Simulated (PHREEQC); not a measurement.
PHREEQC input (ion-association model, wateq4f.dat):

```
SOLUTION 1
  temp 25
  units mol/kgw
  pH 7 charge
  Cl 0.1601
  Li 0.16
  K 0.0001
END
```

Output:

```
Initial solution 1.

-----------------------------Solution composition------------------------------

	Elements           Molality       Moles

	Cl                1.601e-01   1.601e-01
	K                 1.000e-04   1.000e-04
	Li                1.600e-01   1.600e-01

----------------------------Description of solution----------------------------

                                       pH  =   6.978      Charge balance
                                       pe  =   4.000
                        Activity of water  =   0.995
                 Ionic strength (mol/kgw)  =   1.601e-01
                       Mass of water (kg)  =   1.000e+00
                 Total alkalinity (eq/kg)  =   9.521e-18
                       Temperature (°C)  =  25.00
                  Electrical balance (eq)  =  -8.086e-13
 Percent error, 100*(Cat-|An|)/(Cat+|An|)  =  -0.00
                               Iterations  =   4
                                  Total H  = 1.110124e+02
                                  Total O  = 5.550622e+01

----------------------------Distribution of species----------------------------

                                               Log       Log       Log    mole V
   Species          Molality    Activity  Molality  Activity     Gamma  cm³/mol

   OH-             1.305e-07   9.460e-08    -6.884    -7.024    -0.140     (0)
   H+              1.305e-07   1.052e-07    -6.884    -6.978    -0.093      0.00
   H2O             5.551e+01   9.946e-01     1.744    -0.002     0.000     18.07
Cl            1.601e-01
   Cl-             1.601e-01   1.167e-01    -0.796    -0.933    -0.137     (0)
H(0)          1.511e-25
   H2              7.557e-26   7.841e-26   -25.122   -25.106     0.016     (0)
K             1.000e-04
   K+              1.000e-04   7.288e-05    -4.000    -4.137    -0.137     (0)
Li            1.600e-01
   Li+             1.600e-01   1.230e-01    -0.796    -0.910    -0.114     (0)
O(0)          0.000e+00
   O2              0.000e+00   0.000e+00   -42.190   -42.174     0.016     (0)

------------------------------Saturation indices-------------------------------

  Phase               SI** log IAP   log K(298 K,   1 atm)

  H2(g)           -21.96    -25.11   -3.15  H2
  H2O(g)           -1.51     -0.00    1.51  H2O
  O2(g)           -39.28    -42.17   -2.89  O2

**For a gas, SI = log10(fugacity). Fugacity = pressure * phi / 1 atm.
  For ideal gases, phi = 1.
```

No solid was allowed to form. Rows of some solids may be left out of the saturation table. The pe isn't typed and stays at its default of 4, so the indices of metals, sulfur and redox gases mean little.
